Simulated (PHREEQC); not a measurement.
Part of a PHREEQC output (ion-association model, wateq4f.dat) (species under 1e-09 mol/kgw left out):

```
Initial solution 1.

-----------------------------Solution composition------------------------------

	Elements           Molality       Moles

	Ca                1.600e-01   1.600e-01
	Cl                3.206e-01   3.206e-01
	K                 5.600e-04   5.600e-04
	Na                9.000e-03   9.000e-03
	P                 4.500e-03   4.500e-03

----------------------------Description of solution----------------------------

                                       pH  =   7.432      Charge balance
                                       pe  =   4.000
                        Activity of water  =   0.992
                 Ionic strength (mol/kgw)  =   4.797e-01
                       Mass of water (kg)  =   1.000e+00
                 Total alkalinity (eq/kg)  =   4.500e-03
                       Temperature (°C)  =  20.00
                  Electrical balance (eq)  =  -1.147e-11
 Percent error, 100*(Cat-|An|)/(Cat+|An|)  =  -0.00
                               Iterations  =   9
                                  Total H  = 1.110169e+02
                                  Total O  = 5.552422e+01

----------------------------Distribution of species----------------------------

                                               Log       Log       Log    mole V
   Species          Molality    Activity  Molality  Activity     Gamma  cm³/mol

   OH-             2.853e-07   1.820e-07    -6.545    -6.740    -0.195     (0)
   H+              4.822e-08   3.699e-08    -7.317    -7.432    -0.115      0.00
   H2O             5.551e+01   9.917e-01     1.744    -0.004     0.000     18.05
Ca            1.600e-01
   Ca+2            1.564e-01   4.141e-02    -0.806    -1.383    -0.577     (0)
   CaHPO4          3.141e-03   3.507e-03    -2.503    -2.455     0.048     (0)
   CaPO4-          2.928e-04   2.038e-04    -3.533    -3.691    -0.157     (0)
   CaH2PO4+        1.438e-04   1.001e-04    -3.842    -4.000    -0.157     (0)
   CaOH+           2.592e-07   1.842e-07    -6.586    -6.735    -0.148     (0)
Cl            3.206e-01
   Cl-             3.206e-01   2.079e-01    -0.494    -0.682    -0.188     (0)
K             5.600e-04
   K+              5.598e-04   3.631e-04    -3.252    -3.440    -0.188     (0)
   KHPO4-          1.728e-07   1.203e-07    -6.762    -6.920    -0.157     (0)
Na            9.000e-03
   Na+             8.997e-03   6.404e-03    -2.046    -2.194    -0.148     (0)
   NaHPO4-         3.048e-06   2.121e-06    -5.516    -5.673    -0.157     (0)
P             4.500e-03
   CaHPO4          3.141e-03   3.507e-03    -2.503    -2.455     0.048     (0)
   HPO4-2          7.700e-04   1.699e-04    -3.114    -3.770    -0.656     (0)
   CaPO4-          2.928e-04   2.038e-04    -3.533    -3.691    -0.157     (0)
   H2PO4-          1.496e-04   1.041e-04    -3.825    -3.982    -0.157     (0)
   CaH2PO4+        1.438e-04   1.001e-04    -3.842    -4.000    -0.157     (0)
   NaHPO4-         3.048e-06   2.121e-06    -5.516    -5.673    -0.157     (0)
   KHPO4-          1.728e-07   1.203e-07    -6.762    -6.920    -0.157     (0)
   PO4-3           5.606e-08   1.870e-09    -7.251    -8.728    -1.477     (0)

------------------------------Saturation indices-------------------------------

  Phase               SI** log IAP   log K(293 K,   1 atm)

  H2(g)           -22.86    -25.99   -3.13  H2
  H2O(g)           -1.65     -0.00    1.64  H2O
  Halite           -4.45     -2.88    1.57  NaCl
  Hydroxyapatite   14.47     11.50   -2.97  Ca5(PO4)3OH
  O2(g)           -39.19    -42.04   -2.85  O2
  Portlandite      -9.71     13.47   23.19  Ca(OH)2

**For a gas, SI = log10(fugacity). Fugacity = pressure * phi / 1 atm.
  For ideal gases, phi = 1.
```

Question: What share of the Ca does its main species hold, and what mean charge does dissolved Ca carry?

Answer: Ca+2 holds 98 % of the Ca; over all its species the charge per Ca is 1.95.

This is a speciation only: nothing precipitates in the calculation. Saturation is exceeded, for instance for Hydroxyapatite; the values hold only as long as no solid forms. H3PO4, which wateq4f.dat lacks, is added to it with the constant of phreeqc.dat. Rows of some solids may be left out of the saturation table. The pe isn't typed and stays at its default of 4, so the indices of metals, sulfur and redox gases mean little.
